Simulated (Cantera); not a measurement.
Source: NASA polynomial tables (part measured, part estimated), evaluated in Cantera. Values are per mole of reaction as written; species without (g) are pure solids or liquids, kept so even where they would boil at 1 bar. TiO: taken at fixed stoichiometry.

### Question
Between 1850 and 2375 K, where is each reaction favourable under standard conditions?
- Ti₂O₃ + H(g) → 2 TiO(g) + OH(g)
- 2 H₂O(g) + 3 TiO → Ti₃O₅ + 2 H₂(g)

### Answer
- Ti₂O₃ + H(g) → 2 TiO(g) + OH(g): ΔG° is 697 kJ at 1850 K and 526 kJ at 2375 K; it stays positive (K < 1). ΔH° is 1222 kJ and ΔS° 293 J/K at 2375 K.
- 2 H₂O(g) + 3 TiO → Ti₃O₅ + 2 H₂(g): ΔG° is -255 kJ at 1850 K and -240 kJ at 2375 K; it stays negative (K > 1). ΔH° is -275 kJ and ΔS° -15 J/K at 2375 K.
